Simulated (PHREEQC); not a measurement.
PHREEQC input (ion-association model, wateq4f.dat):

```
SOLUTION 1
  temp 84
  units mmol/kgw
  pH 7 charge
  C(4) 6.4
  Na 6.4
  K 0.59
END
```

Output (species under 1e-10 mol/kgw left out):

```
Initial solution 1.

-----------------------------Solution composition------------------------------

	Elements           Molality       Moles

	C(4)              6.400e-03   6.400e-03
	K                 5.900e-04   5.900e-04
	Na                6.400e-03   6.400e-03

----------------------------Description of solution----------------------------

                                       pH  =   8.630      Charge balance
                                       pe  =   4.000
                        Activity of water  =   1.000
                 Ionic strength (mol/kgw)  =   6.990e-03
                       Mass of water (kg)  =   1.000e+00
                 Total alkalinity (eq/kg)  =   6.990e-03
                       Total CO2 (mol/kg)  =   6.400e-03
                       Temperature (°C)  =  84.00
                  Electrical balance (eq)  =  -2.079e-17
 Percent error, 100*(Cat-|An|)/(Cat+|An|)  =  -0.00
                               Iterations  =   8
                                  Total H  = 1.110185e+02
                                  Total O  = 5.552553e+01

----------------------------Distribution of species----------------------------

                                               Log       Log       Log    mole V
   Species          Molality    Activity  Molality  Activity     Gamma  cm³/mol

   OH-             1.369e-04   1.237e-04    -3.864    -3.907    -0.044     (0)
   H+              2.562e-09   2.345e-09    -8.592    -8.630    -0.038      0.00
   H2O             5.551e+01   9.998e-01     1.744    -0.000     0.000     18.59
C(4)          6.400e-03
   HCO3-           5.874e-03   5.335e-03    -2.231    -2.273    -0.042     (0)
   CO3-2           2.490e-04   1.694e-04    -3.604    -3.771    -0.167     (0)
   NaCO3-          2.322e-04   2.109e-04    -3.634    -3.676    -0.042     (0)
   CO2             2.816e-05   2.821e-05    -4.550    -4.550     0.001     (0)
   NaHCO3          1.670e-05   1.672e-05    -4.777    -4.777     0.001     (0)
K             5.900e-04
   K+              5.900e-04   5.335e-04    -3.229    -3.273    -0.044     (0)
Na            6.400e-03
   Na+             6.151e-03   5.574e-03    -2.211    -2.254    -0.043     (0)
   NaCO3-          2.322e-04   2.109e-04    -3.634    -3.676    -0.042     (0)
   NaHCO3          1.670e-05   1.672e-05    -4.777    -4.777     0.001     (0)

------------------------------Saturation indices-------------------------------

  Phase               SI** log IAP   log K(357 K,   1 atm)

  CO2(g)           -2.63     -4.55   -1.92  CO2
  H2(g)           -25.26    -28.62   -3.36  H2
  H2O(g)           -0.24     -0.00    0.24  H2O
  Nahcolite        -4.43     -4.53   -0.10  NaHCO3
  Natron           -8.88     -8.28    0.60  Na2CO3:10H2O
  O2(g)           -16.13    -19.24   -3.11  O2
  Thermonatrite    -8.06     -8.28   -0.21  Na2CO3:H2O
  Trona            -9.83    -12.81   -2.97  NaHCO3:Na2CO3:2H2O

**For a gas, SI = log10(fugacity). Fugacity = pressure * phi / 1 atm.
  For ideal gases, phi = 1.
```

Precipitation was switched off in this run. Constants without temperature data keep their 25 °C values here. Rows of some solids may be left out of the saturation table. The pe isn't typed and stays at its default of 4, so the indices of metals, sulfur and redox gases mean little. Solids whose constants lack an enthalpy keep their 25 °C log K in the table.
